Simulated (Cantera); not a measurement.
Source: NASA polynomial tables (part measured, part estimated), evaluated in Cantera. Values are per mole of reaction as written; species without (g) are pure solids or liquids, kept so even where they would boil at 1 bar.

**Question.** Between 1325 and 1825 K, where is each reaction favourable under standard conditions?
- 2 BN + 2 B2O3 → 3 B2O2(g) + N2(g)
- 4 B2O3 + N2(g) → 2 NO2(g) + 4 B2O2(g)

**Answer.** 
- 2 BN + 2 B2O3 → 3 B2O2(g) + N2(g): ΔG° is 699 kJ at 1325 K and 374 kJ at 1825 K; it stays positive (K < 1). ΔH° is 1539 kJ and ΔS° 639 J/K at 1825 K.
- 4 B2O3 + N2(g) → 2 NO2(g) + 4 B2O2(g): ΔG° is 2073 kJ at 1325 K and 1680 kJ at 1825 K; it stays positive (K < 1). ΔH° is 3086 kJ and ΔS° 771 J/K at 1825 K.
